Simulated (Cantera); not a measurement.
# Reactions in the system H-N-Nb-O

Standard-state values (1 bar) from the NASA 1993 polynomials, evaluated with Cantera. Values are per mole of reaction as written; species without (g) are pure solids or liquids, kept so even where they would boil at 1 bar. NbO: taken at fixed stoichiometry.

NbO + H2(g) = Nb + H2O(g)

```tsv
T (K)	ΔH° (kJ)	ΔS° (J/K)	ΔG° (kJ)	log10 K
1623	161.3	26.8	117.8	-3.79
1673	160.8	26.5	116.4	-3.63
1723	160.3	26.2	115.1	-3.49
1773	159.7	25.9	113.8	-3.35
1823	159.2	25.6	112.5	-3.22
1873	158.7	25.4	111.2	-3.10
1923	158.2	25.1	110.0	-2.99
1973	157.7	24.8	108.7	-2.88
2023	157.2	24.6	107.5	-2.78
```

2 NO2(g) + 3 Nb = N2O(g) + 3 NbO

```json
[
 {"T (K)": "1623", "ΔH° (kJ)": "-1218.8", "ΔS° (J/K)": "-199.1", "ΔG° (kJ)": "-895.6", "log10 K": "28.82"},
 {"T (K)": "1673", "ΔH° (kJ)": "-1217.5", "ΔS° (J/K)": "-198.3", "ΔG° (kJ)": "-885.7", "log10 K": "27.65"},
 {"T (K)": "1723", "ΔH° (kJ)": "-1216.2", "ΔS° (J/K)": "-197.6", "ΔG° (kJ)": "-875.8", "log10 K": "26.55"},
 {"T (K)": "1773", "ΔH° (kJ)": "-1214.9", "ΔS° (J/K)": "-196.8", "ΔG° (kJ)": "-865.9", "log10 K": "25.51"},
 {"T (K)": "1823", "ΔH° (kJ)": "-1213.6", "ΔS° (J/K)": "-196.1", "ΔG° (kJ)": "-856.1", "log10 K": "24.53"},
 {"T (K)": "1873", "ΔH° (kJ)": "-1212.3", "ΔS° (J/K)": "-195.4", "ΔG° (kJ)": "-846.3", "log10 K": "23.60"},
 {"T (K)": "1923", "ΔH° (kJ)": "-1211.0", "ΔS° (J/K)": "-194.7", "ΔG° (kJ)": "-836.5", "log10 K": "22.72"},
 {"T (K)": "1973", "ΔH° (kJ)": "-1209.6", "ΔS° (J/K)": "-194.0", "ΔG° (kJ)": "-826.8", "log10 K": "21.89"},
 {"T (K)": "2023", "ΔH° (kJ)": "-1208.3", "ΔS° (J/K)": "-193.4", "ΔG° (kJ)": "-817.1", "log10 K": "21.10"}
]
```
